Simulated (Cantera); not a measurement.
# Thermodynamics of silicon oxide and oxynitride deposition, feed TEOS + CO2 + H2

Charge: 1 mol TEOS, 0.3 mol CO2, a varied amount of H2, held at 13300 Pa.

Cantera equilibrium calculation (NASA polynomials, part measured and part estimated; ideal gas, pure solids and liquids). Candidate condensed phases: C, C6H6, C7H8, C8H18, H2O, Si, SiC, SiO2; 123 gas species. The feed counts by its element totals alone. Mutual solubility and eutectic melting of coexisting phases are not modelled. The tables hold silica as quartz up to 1696 K and as liquid above; real silica turns to tridymite and cristobalite and melts near 1996 K. Equilibrium is a limit: real reactors are often held back by kinetics, nucleation or transport.

Stable condensed phases:

```
T in °C \ n(H2) in mol
         2.4 3.5 5.1 7.4  11  15  22  32
   1800    A   A   A   A   A   A   A   A
   1700    A   A   A   A   A   A   A   A
   1600    A   A   A   A   A   A   A   A
   1500    A   A   A   A   A   A   A   A
   1400    A   A   A   A   A   A   A   A
   1300    A   A   A   A   A   A   A   A
   1200    B   B   B   B   B   C   C   A
   1100    B   B   B   B   B   B   B   B
   1000    B   B   B   B   B   B   B   B
    900    B   B   B   B   B   B   B   B
    800    B   B   B   B   B   B   B   B
    700    B   B   B   B   B   B   B   B
    600    B   B   B   B   B   B   B   B
```

A: C + SiC; B: C + SiO2; C: C + SiC + SiO2.
